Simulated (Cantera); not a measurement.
Cantera run, input and output.

```python
import numpy as np
import cantera as ct

gas = ct.Solution("gri30.yaml")
gas.TPX = 1075, 1000000, {'C2H6': 0.0031, 'O2': 0.014, 'N2': 1}
inlet = ct.Reservoir(gas, clone=True)

reactor = ct.IdealGasConstPressureReactor(gas, energy="off", clone=False)
exhaust = ct.Reservoir(gas, clone=True)
tau = [1.3, 0.55, 0.23, 0.098, 0.041, 0.017, 0.0072, 0.003, 0.0013][0]
for a, b in ((inlet, reactor), (reactor, exhaust)):
    ct.MassFlowController(a, b, mdot=lambda t: reactor.mass / tau)
net = ct.ReactorNet([reactor])
show = ['C2H6', 'O2', 'C2H2', 'CH3', 'H', 'CH2']

rows = []
print(f"{'tau/s':>10s}{'T/K':>9s}" + "".join(f"{s:>11s}" for s in show))
for tau in [1.3, 0.55, 0.23, 0.098, 0.041, 0.017, 0.0072, 0.003, 0.0013]:
    net.initial_time = 0.0
    net.advance(30 * tau)
    before = gas.X
    net.advance(40 * tau)
    drift = np.max(np.abs(gas.X - before) / (gas.X + 1e-9))
    rows.append([gas.T, *gas[show].X, drift])
    print(f"{tau:10.3e}{gas.T:9.1f}" + "".join(f"{x:11.3e}" for x in gas[show].X))
```

Result:

```
     tau/s      T/K       C2H6         O2       C2H2        CH3          H        CH2
 1.300e+00   1075.0  1.917e-05  3.781e-03  2.339e-06  4.937e-08  2.701e-08  2.424e-11
 5.500e-01   1075.0  3.246e-05  4.188e-03  3.599e-06  8.386e-08  5.085e-08  4.875e-11
 2.300e-01   1075.0  5.633e-05  4.813e-03  5.644e-06  1.416e-07  8.887e-08  9.236e-11
 9.800e-02   1075.0  9.880e-05  5.691e-03  8.742e-06  2.284e-07  1.391e-07  1.593e-10
 4.100e-02   1075.0  1.806e-04  6.914e-03  1.314e-05  3.465e-07  1.950e-07  2.486e-10
 1.700e-02   1075.0  3.505e-04  8.560e-03  1.750e-05  4.573e-07  2.322e-07  3.166e-10
 7.200e-03   1075.0  7.836e-04  1.080e-02  1.589e-05  4.075e-07  1.921e-07  2.136e-10
 3.000e-03   1075.0  3.047e-03  1.376e-02  3.798e-12  2.690e-08  1.077e-10  6.922e-16
 1.300e-03   1075.0  3.048e-03  1.376e-02  3.130e-13  3.178e-08  5.243e-11  2.985e-16
```

Detailed kinetics in Cantera: GRI-Mech 3.0 (53 species, 325 reactions).
